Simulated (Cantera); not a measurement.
Standard-state values (1 bar) from the NASA 1993 polynomials, evaluated with Cantera. Values are per mole of reaction as written; species without (g) are pure solids or liquids, kept so even where they would boil at 1 bar. ZrN: taken at fixed stoichiometry.

ZrN + NO2(g) = ZrO2(g) + 2 N(g)

```json
[
 {"T (K)": "300", "ΔH° (kJ)": "990.2", "ΔS° (J/K)": "301.3", "ΔG° (kJ)": "899.8", "log10 K": "-156.67"},
 {"T (K)": "1425", "ΔH° (kJ)": "985.3", "ΔS° (J/K)": "299.1", "ΔG° (kJ)": "559.2", "log10 K": "-20.50"},
 {"T (K)": "1475", "ΔH° (kJ)": "984.7", "ΔS° (J/K)": "298.6", "ΔG° (kJ)": "544.2", "log10 K": "-19.27"},
 {"T (K)": "1525", "ΔH° (kJ)": "(withheld)", "ΔS° (J/K)": "(withheld)", "ΔG° (kJ)": "(withheld)", "log10 K": "(withheld)"},
 {"T (K)": "1575", "ΔH° (kJ)": "983.2", "ΔS° (J/K)": "297.7", "ΔG° (kJ)": "514.4", "log10 K": "-17.06"},
 {"T (K)": "1625", "ΔH° (kJ)": "982.5", "ΔS° (J/K)": "297.2", "ΔG° (kJ)": "499.6", "log10 K": "-16.06"},
 {"T (K)": "1675", "ΔH° (kJ)": "981.7", "ΔS° (J/K)": "296.7", "ΔG° (kJ)": "484.7", "log10 K": "-15.12"},
 {"T (K)": "1725", "ΔH° (kJ)": "980.9", "ΔS° (J/K)": "296.2", "ΔG° (kJ)": "469.9", "log10 K": "-14.23"},
 {"T (K)": "1775", "ΔH° (kJ)": "(withheld)", "ΔS° (J/K)": "(withheld)", "ΔG° (kJ)": "(withheld)", "log10 K": "(withheld)"},
 {"T (K)": "1825", "ΔH° (kJ)": "(withheld)", "ΔS° (J/K)": "(withheld)", "ΔG° (kJ)": "(withheld)", "log10 K": "(withheld)"}
]
```

Q: Some entries are withheld; supply them.

A: 
- 1525, ΔH° (kJ): 984.0
- 1525, ΔS° (J/K): 298.1
- 1525, ΔG° (kJ): 529.3
- 1525, log10 K: -18.13
- 1775, ΔH° (kJ): 980.1
- 1775, ΔS° (J/K): 295.8
- 1775, ΔG° (kJ): 455.1
- 1775, log10 K: -13.39
- 1825, ΔH° (kJ): 979.2
- 1825, ΔS° (J/K): 295.3
- 1825, ΔG° (kJ): 440.3
- 1825, log10 K: -12.60
